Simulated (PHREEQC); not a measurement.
Predominance of Mn at 25 °C: total Mn 1e-05 mol/kgw, in an inert sodium salt; pH is set by adding NaOH or an inert acid, and the ionic strength runs from 0.010 to 0.44 mol/kgw over the map. No CO2 enters from the air. The second axis is log10 of total C(4) in mol/kgw; Mn is present as Mn(2), closed to oxygen. Solids allowed: Rhodochrosite, Pyrochroite. Others were left out.  Each point names the form that holds most of the Mn.

Computed with PHREEQC (ion-association model, wateq4f.dat).

At log total C(4) = -4, how does the predominant form change with pH (grid from 1 to 9, step 0.67)?

Mn+2 at pH 1 to 8.33; Rhodochrosite (solid) at pH 9.

At log total C(4) = -3.33, how does the predominant form change with pH (grid from 1 to 9, step 0.67)?

Mn+2 at pH 1 to 7.67; Rhodochrosite (solid) at pH 8.33 to 9.

Phases and species missing from the database can't appear, and slow reactions may keep a real system off this map.
